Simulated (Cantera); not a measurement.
An isothermal, constant-pressure homogeneous reactor starts with 0.716 % C₂H₄, 1.18 % O₂, 98.1 % N₂, equivalence ratio 1.8, at 1298 K and 1.00 atm.

Computed with Cantera and GRI-Mech 3.0 (53 species, 325 reactions). GRI-Mech 3.0 was tuned for natural gas; its chemistry of ethylene as a main component is partial and can be far from experiment.

Question: Predict: x(C₂H₄) at 200 s; x(H) at 200 s; x(CO₂) at 200 s.

Answer: 
| Property | Value |
|---|---|
| x(C₂H₄) at 200 s | 6.85e-6 (gas-phase equilibrium <1e-12) |
| x(H) at 200 s | 9.14e-8 (gas-phase equilibrium 1.00e-7) |
| x(CO₂) at 200 s | 0.00410 (gas-phase equilibrium 0.00370) |
